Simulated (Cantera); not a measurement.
Feed: 1 mol C6H6, 0.085 mol H2O, 37 mol N2, at 1673.15 K and 0.000120 bar.

Method: chemical equilibrium by Gibbs-energy minimisation in Cantera with the NASA 1993 tables (ideal gas, pure condensed phases). Candidate condensed phases: C, C6H6, C7H8, C8H18, H2O; 136 gas species. Rates play no part.

Base state: N2 0.919, H2 0.0748, H 0.00285, CO 0.00211, HCN 0.000828, HNC 2.31e-5 (mole fractions); condensed: C(graphite).

Problem. What changes in the equilibrium state with this change: C6H6 replaced by C2H5OH?

Solution. 
```tsv
species	before	after
N2	0.919	0.897
H2	0.0748	0.0730
CO	0.00211	0.0263
HNC	2.31e-5	2.25e-5
HCN	0.000828	0.000807
H	0.00285	0.00281
C(graphite), mol	5.88	0.880
```
